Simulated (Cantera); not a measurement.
Cantera run:

```python
import numpy as np
import cantera as ct

gas_names = """
    CL2 CL TiCL4
""".split()
cond_names = """
    TiC(s) TiC(L) C(gr) TiCL3(s) TiCL4(L) TiCL2(s)
""".split()


# ... load() reads the species with a 1 bar reference pressure and builds the phases ...
species = {s.name: s for s in load("nasa_gas.yaml", gas_names) + load("nasa_condensed.yaml", cond_names)}
# Each term lists the table entries of one substance; the one whose range holds T is used.
reactions = {
    '3 Cl2(g) + 2 TiC = 2 C + 2 TiCl3':
        [(-3, ['CL2']), (-2, ['TiC(s)', 'TiC(L)']), (2, ['C(gr)']), (2, ['TiCL3(s)'])],
    'TiCl4 + TiCl2 = 2 TiCl3':
        [(-1, ['TiCL4(L)']), (-1, ['TiCL2(s)']), (2, ['TiCL3(s)'])],
    'TiCl3 + Cl(g) = TiCl4(g)':
        [(-1, ['TiCL3(s)']), (-1, ['CL']), (1, ['TiCL4'])],
}


def pick(names, T):
    return next(species[n] for n in names if species[n].thermo.min_temp <= T <= species[n].thermo.max_temp)


results = []
for label, terms in reactions.items():
    print(label)
    print("     T/K   dH/kJ  dS/(J/K)   dG/kJ   log10 K")
    for T in [425, 450, 475, 500, 525, 550]:
        used = [(nu, pick(names, T)) for nu, names in terms]
        dH = sum(nu * s.thermo.h(T) for nu, s in used) / 1e6
        dS = sum(nu * s.thermo.s(T) for nu, s in used) / 1e3
        dG = dH - T * dS / 1e3
        logK = -dG * 1e6 / (ct.gas_constant * T * np.log(10))
        results.append((label, T, dH, dS, dG, logK, [s.name for _, s in used]))
        print(f"{T:8g} {dH:8.1f} {dS:8.1f} {dG:8.1f} {logK:8.2f}")
```

Result:

```
3 Cl2(g) + 2 TiC = 2 C + 2 TiCl3
     T/K   dH/kJ  dS/(J/K)   dG/kJ   log10 K
     425  -1070.6   -413.6   -894.9   109.98
     450  -1069.8   -411.7   -884.5   102.67
     475  -1069.0   -410.0   -874.3    96.14
     500  -1068.2   -408.3   -864.0    90.26
     525  -1067.4   -406.8   -853.9    84.95
     550  -1066.6   -405.3   -843.7    80.13
TiCl4 + TiCl2 = 2 TiCl3
     T/K   dH/kJ  dS/(J/K)   dG/kJ   log10 K
     425   -126.6    -67.8    -97.7    12.01
     450   -127.1    -69.1    -96.0    11.15
     475   -127.7    -70.3    -94.3    10.37
     500   -128.2    -71.4    -92.5     9.66
     525   -128.8    -72.5    -90.7     9.03
     550   -129.3    -73.5    -88.9     8.44
TiCl3 + Cl(g) = TiCl4(g)
     T/K   dH/kJ  dS/(J/K)   dG/kJ   log10 K
     425   -165.5     42.2   -183.4    22.54
     450   -166.0     41.0   -184.5    21.41
     475   -166.5     39.9   -185.5    20.40
     500   -167.0     38.9   -186.5    19.48
     525   -167.5     37.9   -187.4    18.65
     550   -168.0     37.0   -188.4    17.89
```

Cantera with NASA thermochemical tables; ideal gases at 1 bar, condensed phases pure. TiC: taken at fixed stoichiometry. Condensed species are held in their standard states even where they would react or evaporate.
